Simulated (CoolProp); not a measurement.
The fluid at 293.15 K and 0.066 MPa flows at 23 m/s in a round tube of 25 mm bore and 15 µm roughness, fully developed (64/Re and Nu = 3.66 if laminar; Colebrook and Gnielinski if turbulent). The same conditions are run with several fluids, on thermodynamics alone (safety and materials aside).

Model: reference Helmholtz-energy equation of state of each fluid (R227EA: Lemmon 2016; R407C: Lemmon 2003; R1234ze(E): Thol 2016), in CoolProp. Blends and air are pseudo-pure fits.

```csv
fluid,Reynolds number,Darcy friction factor,pressure drop (Pa/m),heat-transfer coefficient (W/(m² K)),mass flow (kg/h)
R227EA,237000,0.0191,946,235,191
R407C,113000,0.0204,510,126,95.9
R1234ze(E),149000,0.0198,659,171,128
```

Transport values come from each fluid's own correlations; those of R227EA, R1234ze(E) are estimates that may be off by 10 % or more.
